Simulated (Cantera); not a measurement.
Mixture: C₂H₄ : O₂ : N₂ = 1 : 3 : 11.3 (molar parts), equivalence ratio 1.0, at 7500 Torr, adiabatic and at constant volume. Ignition delay is the time to a rise of 400 K.

Cantera simulation using GRI-Mech 3.0 (53 species, 325 reactions); the numbers are that mechanism's predictions, not measurements. GRI-Mech 3.0 was tuned for natural gas; its chemistry of ethylene as a main component is partial and can be far from experiment.

Question: What does this change do: O2 3 to 1.4 parts?

Answer: 
```csv
quantity,before,after
delay at 1073 K,19.3 ms,29.3 ms
delay at 1123 K,6.33 ms,8.75 ms
delay at 1173 K,1.86 ms,2.44 ms
delay at 1223 K,0.536 ms,0.667 ms
delay at 1273 K,0.171 ms,0.198 ms
delay at 1323 K,59.9 µs,66.1 µs
apparent activation energy between 1223 and 1323 K,290 kJ/mol,310 kJ/mol
```
